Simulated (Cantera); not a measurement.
Feed: 1 mol CH3SiCl3, 0.55 mol HCl, a varied amount of H2, held at 133 Pa.

Points: T (K) = 1000, 1100, 1200, 1300, 1400, 1500, 1600, 1700, 1800, 1900, 2000, 2100, 2200; n(H2) (mol) = 70, 250, 430, 600, 780, 960, 1100.

Cantera's Mixture.equilibrate('TP', solver="vcs", rtol=1e-11, max_steps=5000) on the NASA tables stopped like this:

```
ERROR: FAILURE its = 5001!

*******************************************************************************
CanteraError thrown by MultiPhase::equilibrate:
VCS solver failed. Return code: -1
*******************************************************************************
```

Problem. What got this run through?

Solution. One answer among several that fit: The failure is numerical, not chemical. The same input converged with solver="gibbs", rtol=1e-10, max_steps=50000, and the result passed a check of the equilibrium conditions:
```
   1000         70  SiC(b)
   1000        250  SiC(b)
   1000        430  SiC(b)
   1000        600  SiC(b)
   1000        780  SiC(b)
   1000        960  SiC(b)
   1000       1100  SiC(b)
   1100         70  SiC(b)
   1100        250  SiC(b)
   1100        430  SiC(b)
   1100        600  SiC(b)
   1100        780  SiC(b)
   1100        960  SiC(b)
   1100       1100  SiC(b)
   1200         70  SiC(b)
   1200        250  SiC(b)
   1200        430  SiC(b)
   1200        600  SiC(b)
   1200        780  SiC(b)
   1200        960  SiC(b)
   1200       1100  SiC(b)
   1300         70  C(gr) + SiC(b)
   1300        250  SiC(b)
   1300        430  SiC(b)
   1300        600  SiC(b)
   1300        780  SiC(b)
   1300        960  SiC(b)
   1300       1100  SiC(b)
   1400         70  C(gr) + SiC(b)
   1400        250  SiC(b)
   1400        430  SiC(b)
   1400        600  SiC(b)
   1400        780  SiC(b)
   1400        960  SiC(b)
   1400       1100  SiC(b)
   1500         70  C(gr) + SiC(b)
   1500        250  SiC(b)
   1500        430  SiC(b)
   1500        600  SiC(b)
   1500        780  SiC(b)
   1500        960  SiC(b)
   1500       1100  SiC(b)
   1600         70  C(gr) + SiC(b)
   1600        250  SiC(b)
   1600        430  SiC(b)
   1600        600  SiC(b)
   1600        780  SiC(b)
   1600        960  SiC(b)
   1600       1100  SiC(b)
   1700         70  SiC(b)
   1700        250  SiC(b)
   1700        430  SiC(b)
   1700        600  SiC(b)
   1700        780  SiC(b)
   1700        960  SiC(b)
   1700       1100  SiC(b)
   1800         70  SiC(b)
   1800        250  SiC(b)
   1800        430  SiC(b)
   1800        600  SiC(b)
   1800        780  SiC(b)
   1800        960  SiC(b)
   1800       1100  SiC(b)
   1900         70  SiC(b)
   1900        250  SiC(b)
   1900        430  SiC(b)
   1900        600  SiC(b)
   1900        780  SiC(b)
   1900        960  SiC(b)
   1900       1100  SiC(b)
   2000         70  C(gr) + SiC(b)
   2000        250  C(gr) + SiC(b)
   2000        430  C(gr) + SiC(b)
   2000        600  C(gr)
   2000        780  gas only
   2000        960  gas only
   2000       1100  gas only
   2100         70  C(gr) + SiC(b)
   2100        250  C(gr)
   2100        430  gas only
   2100        600  gas only
   2100        780  gas only
   2100        960  gas only
   2100       1100  gas only
   2200         70  C(gr)
   2200        250  gas only
   2200        430  gas only
   2200        600  gas only
   2200        780  gas only
   2200        960  gas only
   2200       1100  gas only
```

The gas is ideal and each condensed phase is pure. The feed counts by its element totals alone. The tables' values for SiCl3 are old estimates.
